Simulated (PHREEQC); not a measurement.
**Alkaline etch or developer: speciation**

Make-up at 25 °C: 0.24 mol/kgw TMAH, 0.0023 mol/kgw K2SiO3 and 0.017 mol/kgw K3PO4. Closed to the air; pH follows from the charge balance.

The numbers come from PHREEQC with the ion-association model, wateq4f.dat.

Each row changes one thing in this solution. Precipitation was switched off in this run.

```
case                                            pH  ionic strength (mol/kgw)  HPO4-2 (mol/kgw)  KHPO4- (mol/kgw)  H2PO4- (mol/kgw)
-------------------------------------------  -----  ------------------------  ----------------  ----------------  ----------------
as made                                      13.21                     0.347          0.000394           9.83e-6          1.36e-10
K2SiO3 from 0.0023 to 0.0115 mol/kgw         13.21                     0.373          0.000382           1.23e-5          1.29e-10
K2SiO3 replaced by KBr at the same molality  13.21                     0.344          0.000397           9.53e-6          1.37e-10
TMAH left out                                11.89                    0.0900           0.00776          0.000316           7.81e-8
TMAH from 0.24 to 0.12 mol/kgw               12.93                     0.226          0.000873           2.57e-5          6.37e-10
diluted 100-fold with water                  11.38                   0.00317          0.000148           1.26e-7           8.23e-9
K2SiO3 left out                              13.21                     0.341          0.000398           9.16e-6          1.37e-10
```

(CH3)4N+ isn't in the database: it is added as a free cation with an ion size of 4 Å. H3PO4, which wateq4f.dat lacks, is added to it with the constant of phreeqc.dat.
